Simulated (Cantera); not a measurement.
**Si + HBr + H₂ (silicon etching in halogen gases)**

Input: 1 mol Si, 1.2 mol HBr, 0.28 mol H₂, equilibrated at 1352 °C.

These are equilibrium values from Cantera (NASA tables, ideal gas, pure condensed phases), not measurements of a reactor. Candidate condensed phases: Br₂, Si; 19 gas species. The tables' values for SiBr₃, SiBr are old estimates; treat these amounts as uncertain. Kinetics and transport are ignored.

```json
[
 {"P (Pa)": "1", "x H₂": "0.416", "x Br": "0.296", "x SiBr₂": "0.114", "x HBr": "0.132", "x SiBr₄": "4.93e-8", "x SiBr₃": "2.10e-5", "x Si": "0.0163", "x H": "0.0144", "x SiBr": "0.0106", "n Si(s)": "0.746"},
 {"P (Pa)": "6.80", "x H₂": "0.451", "x Br": "0.151", "x SiBr₂": "0.202", "x HBr": "0.183", "x SiBr₄": "1.05e-6", "x SiBr₃": "0.000129", "x Si": "0.00240", "x H": "0.00574", "x SiBr": "0.00538", "n Si(s)": "0.661"},
 {"P (Pa)": "46", "x H₂": "0.469", "x Br": "0.0650", "x SiBr₂": "0.253", "x HBr": "0.208", "x SiBr₄": "1.11e-5", "x SiBr₃": "0.000470", "x Si": "0.000354", "x H": "0.00225", "x SiBr": "0.00231", "n Si(s)": "0.608"},
 {"P (Pa)": "320", "x H₂": "0.477", "x Br": "0.0257", "x SiBr₂": "0.275", "x HBr": "0.219", "x SiBr₄": "9.15e-5", "x SiBr₃": "0.00141", "x Si": "5.09e-5", "x H": "0.000861", "x SiBr": "0.000915", "n Si(s)": "0.584"},
 {"P (Pa)": "2200", "x H₂": "0.482", "x Br": "0.00990", "x SiBr₂": "0.281", "x HBr": "0.223", "x SiBr₄": "0.000656", "x SiBr₃": "0.00380", "x Si": "7.40e-6", "x H": "0.000330", "x SiBr": "0.000353", "n Si(s)": "0.576"},
 {"P (Pa)": "15000", "x H₂": "0.488", "x Br": "0.00373", "x SiBr₂": "0.272", "x HBr": "0.221", "x SiBr₄": "0.00420", "x SiBr₃": "0.00948", "x Si": "1.09e-6", "x H": "0.000127", "x SiBr": "0.000133", "n Si(s)": "0.578"},
 {"P (Pa)": "100000", "x H₂": "0.508", "x Br": "0.00134", "x SiBr₂": "0.235", "x HBr": "0.209", "x SiBr₄": "0.0209", "x SiBr₃": "0.0196", "x Si": "1.63e-7", "x H": "5.03e-5", "x SiBr": "4.79e-5", "n Si(s)": "0.598"}
]
```
x: gas mole fraction; n: condensed amount in mol.

From 1.00 Pa to 1.00 bar the condensed part is Si(s). The main Si-bearing gas is SiBr₂ throughout. The share of Si in condensed phases is highest at 1.00 Pa (74.6 %) and lowest at 22.0 mbar (57.6 %).
